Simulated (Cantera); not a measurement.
Stirred combustor or abatement burner

A perfectly stirred reactor is fed with 8.53 % C2H6, 18.7 % O2, 72.8 % N2, equivalence ratio 1.6, at 0.987 atm; it is adiabatic with a 723 K inlet, and is followed from long to short residence time, starting on the burning branch (τ in s: 0.12, 0.043, 0.016, 0.0058, 0.0021, 0.00079, 0.00029, 0.00011, 3.9e-05, 1.5e-05).

Computed with Cantera and GRI-Mech 3.0 (53 species, 325 reactions).

| τ (s) | T (K) | x C2H6 | x O2 | x H2 | x C2H | x C2H2 |
|---|---|---|---|---|---|---|
| 0.12 | 2163 | 4.11e-7 | 4.18e-5 | 0.0813 | 3.37e-8 | 3.59e-5 |
| 0.043 | 2157 | 1.04e-6 | 8.73e-5 | 0.0810 | 8.09e-8 | 6.87e-5 |
| 0.016 | 2150 | 2.54e-6 | 0.000181 | 0.0805 | 1.84e-7 | 0.000127 |
| 0.0058 | 2142 | 6.46e-6 | 0.000398 | 0.0797 | 4.36e-7 | 0.000257 |
| 0.0021 | 2132 | 1.71e-5 | 0.000930 | 0.0781 | 1.06e-6 | 0.000567 |
| 0.00079 | 2116 | 4.58e-5 | 0.00220 | 0.0754 | 2.39e-6 | 0.00121 |
| 0.00029 | 2076 | 0.000140 | 0.00568 | 0.0712 | 4.56e-6 | 0.00244 |
| 0.00011 | 723 | 0.0853 | 0.187 | <1e-12 | <1e-12 | <1e-12 |
| 3.9e-5 | 723 | 0.0853 | 0.187 | <1e-12 | <1e-12 | <1e-12 |
| 1.5e-5 | 723 | 0.0853 | 0.187 | <1e-12 | <1e-12 | <1e-12 |
x: mole fraction; the columns are a selection and need not sum to one.
